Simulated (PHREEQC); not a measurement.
PHREEQC input (Pitzer model, pitzer.dat):

```
SOLUTION 1
  temp 65
  units mmol/kgw
  pH 7 charge
  S(6) 2.07
  Na 2.94
END
```

Output (species under 1e-12 mol/kgw left out):

```
Initial solution 1.

-----------------------------Solution composition------------------------------

	Elements           Molality       Moles

	Na                2.940e-03   2.940e-03
	S(6)              2.070e-03   2.070e-03

----------------------------Description of solution----------------------------

                                       pH  =   3.101      Charge balance
                                       pe  =   4.000
    Specific Conductance (µS/cm,  65°C)  = 1416
                        Density (g/cm³)  =   0.98077
                               Volume (L)  =   1.01988
                        Activity of water  =   1.000
                 Ionic strength (mol/kgw)  =   5.549e-03
                       Mass of water (kg)  =   1.000e+00
                 Total alkalinity (eq/kg)  =  -1.200e-03
                       Temperature (°C)  =  65.00
                  Electrical balance (eq)  =   1.352e-14
 Percent error, 100*(Cat-|An|)/(Cat+|An|)  =   0.00
                               Iterations  =  11
                         Gamma iterations  =   3
                      Osmotic coefficient  =   0.94728
                         Density of water  =   0.98054
                                  Total H  = 1.110136e+02
                                  Total O  = 5.551450e+01

----------------------------Distribution of species----------------------------

                                                    MacInnes  MacInnes
                                MacInnes       Log       Log       Log    mole V
   Species          Molality    Activity  Molality  Activity     Gamma  cm³/mol

   H+              8.694e-04   7.916e-04    -3.061    -3.101    -0.041      0.00
   OH-             1.732e-10   1.587e-10    -9.761    -9.799    -0.038     -4.02
   H2O             5.551e+01   9.999e-01     1.744    -0.000     0.000     18.37
Na            2.940e-03
   Na+             2.940e-03   2.686e-03    -2.532    -2.571    -0.039     -0.11
S(6)          2.070e-03
   SO4-2           1.739e-03   1.236e-03    -2.760    -2.908    -0.148     15.79
   HSO4-           3.306e-04   3.035e-04    -3.481    -3.518    -0.037     41.45

------------------------------Saturation indices-------------------------------

  Phase               SI** log IAP   log K(338 K,   1 atm)

  H2O(g)           -0.61     -0.00    0.61  H2O
  Mirabilite       -8.03     -8.05   -0.02  Na2SO4:10H2O
  Thenardite       -7.55     -8.05   -0.50  Na2SO4

**For a gas, SI = log10(fugacity). Fugacity = pressure * phi / 1 atm.
  For ideal gases, phi = 1.
```

Precipitation was switched off in this run. Species that the database lacks are ignored. Constants without temperature data keep their 25 °C values here. Rows of some solids may be left out of the saturation table. The pe isn't typed and stays at its default of 4, so the indices of metals, sulfur and redox gases mean little. Solids whose constants lack an enthalpy keep their 25 °C log K in the table.
